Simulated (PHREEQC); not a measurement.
Part of a PHREEQC output (ion-association model, phreeqc.dat) (species under 1e-09 mol/kgw left out):

```
Initial solution 1.

-----------------------------Solution composition------------------------------

	Elements           Molality       Moles

	Na                1.260e-04   1.260e-04
	S(6)              7.706e-02   7.706e-02

----------------------------Description of solution----------------------------

                                       pH  =   1.106      Charge balance
                                       pe  =   4.000
    Specific Conductance (µS/cm,  20°C)  = 28472
                        Density (g/cm³)  =   1.00312
                               Volume (L)  =   1.00443
                        Activity of water  =   0.997
                 Ionic strength (mol/kgw)  =   1.140e-01
                       Mass of water (kg)  =   1.000e+00
                 Total alkalinity (eq/kg)  =  -1.540e-01
                       Temperature (°C)  =  20.00
                  Electrical balance (eq)  =  -3.391e-10
 Percent error, 100*(Cat-|An|)/(Cat+|An|)  =  -0.00
                               Iterations  =   8
                                  Total H  = 1.111664e+02
                                  Total O  = 5.581447e+01

----------------------------Distribution of species----------------------------

                                               Log       Log       Log    mole V
   Species          Molality    Activity  Molality  Activity     Gamma  cm³/mol

   H+              9.541e-02   7.835e-02    -1.020    -1.106    -0.086      0.00
   H2O             5.551e+01   9.971e-01     1.744    -0.001     0.000     18.05
Na            1.260e-04
   Na+             1.221e-04   9.514e-05    -3.913    -4.022    -0.108     -1.34
   NaSO4-          3.920e-06   3.065e-06    -5.407    -5.514    -0.107     16.59
S(6)          7.706e-02
   HSO4-           5.859e-02   4.544e-02    -1.232    -1.343    -0.110     40.18
   SO4-2           1.847e-02   6.639e-03    -1.734    -2.178    -0.444     14.90
   NaSO4-          3.920e-06   3.065e-06    -5.407    -5.514    -0.107     16.59

------------------------------Saturation indices-------------------------------

  Phase               SI** log IAP   log K(293 K,   1 atm)

  H2(g)           -10.25    -13.34   -3.09  H2
  H2O(g)           -1.63     -0.00    1.63  H2O
  O2(g)           -64.49    -67.34   -2.85  O2

**For a gas, SI = log10(fugacity). Fugacity = pressure * phi / 1 atm.
  For ideal gases, phi = 1.
```

Question: What share of the Na does its main species hold, and what mean charge does dissolved Na carry?

Answer: Na+ holds 97 % of the Na; over all its species the charge per Na is 0.94.

No solid was allowed to form. Rows of some solids may be left out of the saturation table. The pe isn't typed and stays at its default of 4, so the indices of metals, sulfur and redox gases mean little.
